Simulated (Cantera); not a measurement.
Feed: 1 mol CF₄, 0.13 mol Si, at 2623 K and 750 Torr.

These are equilibrium values from Cantera (NASA tables, ideal gas, pure condensed phases), not measurements of a reactor. Candidate condensed phases: C, Si, SiC; 23 gas species. The tables' values for SiF₃, C₂F₄ are old estimates; treat these amounts as uncertain. Gases not in the tables: C₂F₆ and larger saturated fluorocarbons. Kinetics and transport are ignored.

Problem. What is the equilibrium state?

Solution. 
* **x(CF₄)**: 0.509
* **x(CF₂)**: 0.241
* **x(F)**: 0.113
* **x(SiF₄)**: 0.102
* **x(CF₃)**: 0.0334
* **x(CF)**: 0.00199
* **x(SiF₃)**: 0.000161
* **x(C₂F₄)**: 5.91e-5
* **x(C₂F₂)**: 1.50e-5
* **gas amount**: 1.274 mol
* **log10 activity of C(graphite) (absent)**: -0.42
* **log10 activity of Si(l) (absent)**: -14.54
